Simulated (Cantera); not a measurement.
Cantera with NASA thermochemical tables; ideal gases at 1 bar, condensed phases pure. Values are per mole of reaction as written; species without (g) are pure solids or liquids, kept so even where they would boil at 1 bar.

5 N2O(g) + 3 Cr2O3 = 7 NO2(g) + 3 Cr2N, with ΔH° = 2859.8 kJ and ΔS° = 535.9 J/K at 300 K.

Q: How far is the shortcut ΔG° ≈ ΔH°(300 K) − T·ΔS°(300 K) from the full temperature-dependent value at 350, 450, 550, 650, 750, 850, 950, 1050 K?

A: 
| T (K) | shortcut (kJ) | full (kJ) | difference (kJ) | difference in log10 K |
|---|---|---|---|---|
| 350 | 2672.3 | 2672.6 | -0.3 | 0.05 |
| 450 | 2618.7 | 2621.1 | -2.4 | 0.28 |
| 550 | 2565.1 | 2570.7 | -5.6 | 0.53 |
| 650 | 2511.5 | 2521.0 | -9.5 | 0.76 |
| 750 | 2457.9 | 2471.8 | -13.9 | 0.97 |
| 850 | 2404.3 | 2423.1 | -18.8 | 1.15 |
| 950 | 2350.8 | 2374.7 | -23.9 | 1.32 |
| 1050 | 2297.2 | 2326.4 | -29.2 | 1.45 |
The shortcut ignores the heat-capacity change of the reaction.
